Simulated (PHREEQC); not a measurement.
PHREEQC input (ion-association model, phreeqc.dat):

```
SOLUTION 1
  temp 25
  units mmol/kgw
  pH 7 charge
END
USE solution 1
INCREMENTAL_REACTIONS true
KINETICS 1
  Pyrite
    -m0 0.024
    -parms -0.4 0.67 0.5 -0.11
  -steps 500 292 468 730 1160 1850 2920 4680 7300 11600 18500 29200 46800 73000 116000 185000
  -cvode true
EQUILIBRIUM_PHASES 1
  O2(g) -0.68 10
SELECTED_OUTPUT 1
  -reset false
  -pH true
  -pe true
  -ionic_strength true
  -water true
  -kinetic_reactants Pyrite
  -totals Fe S Fe(2) Fe(3) S(-2) S(6)
  -molalities H+ Fe+2 SO4-2 OH- O2 HSO4- S-2 HS- H2S FeOH+
    Fe(OH)3- FeSO4 FeHSO4+ Fe(HS)2 Fe(HS)3- Fe+3 FeOH+2 Fe(OH)2+ Fe(OH)3 Fe(OH)4-
    Fe(OH)2 Fe2(OH)2+4 Fe3(OH)4+5 FeSO4+ FeHSO4+2 Fe(SO4)2-
  -saturation_indices Pyrite Fe(OH)3(a)
PRINT
  -reset false
END
```

Selected output (columns that matter, 16 of 16 rows; time (s) added in front):

```
time (s)	pH	mu	Fe	S	m_H+	m_SO4-2	m_OH-	m_Fe(OH)2+	si_Pyrite	si_Fe(OH)3(a)	k_Pyrite	dk_Pyrite
500	6.9748	1.1325e-07	2.9488e-09	5.8975e-09	1.0602e-07	5.8974e-09	9.554e-08	1.3248e-09	-251.2	-1.1243	0.024	-2.9488e-09
792	6.9617	1.2073e-07	4.666e-09	9.3319e-09	1.0926e-07	9.3318e-09	9.2711e-08	2.1313e-09	-250.55	-0.9308	0.024	-1.7172e-09
1260	6.9411	1.3286e-07	7.4028e-09	1.4806e-08	1.1458e-07	1.4806e-08	8.8411e-08	3.4696e-09	-249.88	-0.7398	0.024	-2.7369e-09
1990	6.9097	1.5211e-07	1.1636e-08	2.3273e-08	1.2317e-07	2.3273e-08	8.225e-08	5.6652e-09	-249.18	-0.5583	0.024	-4.2336e-09
3150	6.862	1.8345e-07	1.8281e-08	3.6561e-08	1.3747e-07	3.6561e-08	7.3702e-08	9.4048e-09	-248.42	-0.3859	0.024	-6.6443e-09
5000	6.7918	2.3493e-07	2.8691e-08	5.7382e-08	1.616e-07	5.7382e-08	6.2703e-08	1.592e-08	-247.59	-0.2275	0.024	-1.0411e-08
7920	6.6951	3.1872e-07	4.4739e-08	8.9478e-08	2.0193e-07	8.9476e-08	5.019e-08	2.7256e-08	-246.68	-0.0908	0.024	-1.6048e-08
12600	6.5701	4.5583e-07	6.968e-08	1.3936e-07	2.693e-07	1.3936e-07	3.7644e-08	4.7056e-08	-245.69	0.0214	0.024	-2.4941e-08
19900	6.4249	6.7107e-07	1.0733e-07	2.1466e-07	3.7631e-07	2.1465e-07	2.6949e-08	7.984e-08	-244.65	0.1057	0.024	-3.765e-08
31500	6.2642	1.0086e-06	1.6495e-07	3.299e-07	5.4484e-07	3.2989e-07	1.8621e-08	1.3319e-07	-243.57	0.1672	0.024	-5.7622e-08
50000	6.0941	1.5321e-06	2.5317e-07	5.0634e-07	8.064e-07	5.063e-07	1.2588e-08	2.178e-07	-242.48	0.2105	0.024	-8.8217e-08
79200	5.92	2.3296e-06	3.8668e-07	7.7335e-07	1.2044e-06	7.7326e-07	8.4339e-09	3.4814e-07	-241.38	0.24	0.024	-1.3351e-07
126000	5.7418	3.558e-06	5.9163e-07	1.1833e-06	1.8163e-06	1.1831e-06	5.5973e-09	5.496e-07	-240.28	0.2599	0.023999	-2.0496e-07
199000	5.5651	5.396e-06	8.9768e-07	1.7954e-06	2.7294e-06	1.7949e-06	3.7285e-09	8.5048e-07	-239.2	0.2726	0.023999	-3.0605e-07
315000	5.387	8.1958e-06	1.3632e-06	2.7264e-06	4.1155e-06	2.7253e-06	2.4759e-09	1.3059e-06	-238.12	0.2805	0.023999	-4.655e-07
500000	5.2078	1.2475e-05	2.0734e-06	4.1467e-06	6.2227e-06	4.1443e-06	1.64e-09	1.9942e-06	-237.04	0.2848	0.023998	-7.1018e-07
```

Along this series the solution becomes supersaturated in solids that the run did not let form, among them Fe(OH)3(a).
